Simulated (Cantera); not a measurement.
An adiabatic, constant-volume homogeneous reactor starts with CH4 : C2H6 : O2 : N2 = 1 : 0.042 : 2.47 : 9.28 (molar parts), equivalence ratio 0.87, at 1325 K and 1.28 atm. Integrator tolerance rtol = 1e-08.

Cantera simulation using GRI-Mech 3.0 (53 species, 325 reactions); the numbers are that mechanism's predictions, not measurements.

Task: What does this change do: initial temperature 1325 to 1700 K?

Result: 
```json
[
 {"quantity": "time of steepest temperature rise", "before": "2.47 ms", "after": "68.8 µs"},
 {"quantity": "temperature at 3.00 s", "before": "2827 K", "after": "2935 K"},
 {"quantity": "equilibrium temperature", "before": "2827 K", "after": "2935 K"},
 {"quantity": "x(CH4) at 3.00 s", "before": "<1e-12 (gas-phase equilibrium <1e-12)", "after": "<1e-12 (gas-phase equilibrium <1e-12)"},
 {"quantity": "x(C2H6) at 3.00 s", "before": "<1e-12 (gas-phase equilibrium <1e-12)", "after": "<1e-12 (gas-phase equilibrium <1e-12)"},
 {"quantity": "x(O2) at 3.00 s", "before": "0.0311 (gas-phase equilibrium 0.0311)", "after": "0.0338 (gas-phase equilibrium 0.0338)"},
 {"quantity": "x(H2O2) at 3.00 s", "before": "5.37e-7 (gas-phase equilibrium 5.37e-7)", "after": "5.48e-7 (gas-phase equilibrium 5.48e-7)"},
 {"quantity": "x(CH3) at 3.00 s", "before": "<1e-12 (gas-phase equilibrium <1e-12)", "after": "<1e-12 (gas-phase equilibrium <1e-12)"},
 {"quantity": "x(CH2CO) at 3.00 s", "before": "<1e-12 (gas-phase equilibrium <1e-12)", "after": "<1e-12 (gas-phase equilibrium <1e-12)"},
 {"quantity": "x(H2) at 3.00 s", "before": "0.0111 (gas-phase equilibrium 0.0111)", "after": "0.0158 (gas-phase equilibrium 0.0158)"}
]
```

Task: What does this change do: pressure from 1.28 atm to 0.987 atm?

Result: 
| quantity | before | after |
|---|---|---|
| time of steepest temperature rise | 2.47 ms | 2.96 ms |
| temperature at 3.00 s | 2827 K | 2807 K |
| equilibrium temperature | 2827 K | 2807 K |
| x(CH4) at 3.00 s | <1e-12 (gas-phase equilibrium <1e-12) | <1e-12 (gas-phase equilibrium <1e-12) |
| x(C2H6) at 3.00 s | <1e-12 (gas-phase equilibrium <1e-12) | <1e-12 (gas-phase equilibrium <1e-12) |
| x(O2) at 3.00 s | 0.0311 (gas-phase equilibrium 0.0311) | 0.0317 (gas-phase equilibrium 0.0317) |
| x(H2O2) at 3.00 s | 5.37e-7 (gas-phase equilibrium 5.37e-7) | 4.54e-7 (gas-phase equilibrium 4.54e-7) |
| x(CH3) at 3.00 s | <1e-12 (gas-phase equilibrium <1e-12) | <1e-12 (gas-phase equilibrium <1e-12) |
| x(CH2CO) at 3.00 s | <1e-12 (gas-phase equilibrium <1e-12) | <1e-12 (gas-phase equilibrium <1e-12) |
| x(H2) at 3.00 s | 0.0111 (gas-phase equilibrium 0.0111) | 0.0116 (gas-phase equilibrium 0.0116) |
